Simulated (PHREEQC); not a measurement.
Predominance of Mn at 25 °C: total Mn 2e-05 mol/kgw, F 0.00024, in an inert sodium salt; pH is set by adding NaOH or an inert acid, and the ionic strength runs from 0.10 to 0.24 mol/kgw over the map. No CO2 enters from the air. The second axis is pe, inside the stability field of water, with full redox equilibrium. The run lets Pyrochroite, Pyrolusite, Manganite, Hausmannite, Bixbyite precipitate or redissolve, and no other solid.  Each point names the form that holds most of the Mn.

All values are PHREEQC results (ion-association model, wateq4f.dat), not measurements.

**Question.** Which form predominates at each of these points? (1) pH 13, pe 6 (Eh 0.35 V); (2) pH 11, pe 0 (Eh 0.00 V); (3) pH 12, pe -8 (Eh -0.47 V); (4) pH 7, pe 12 (Eh 0.71 V); (5) pH 13, pe -4 (Eh -0.24 V); (6) pH 13, pe -11 (Eh -0.65 V); (7) pH 5, pe 6 (Eh 0.35 V).

**Answer.** (1) Pyrolusite (solid); (2) Hausmannite (solid); (3) Pyrochroite (solid); (4) Pyrolusite (solid); (5) Hausmannite (solid); (6) Pyrochroite (solid); (7) Mn+2.

Phases and species missing from the database can't appear, and slow reactions may keep a real system off this map.
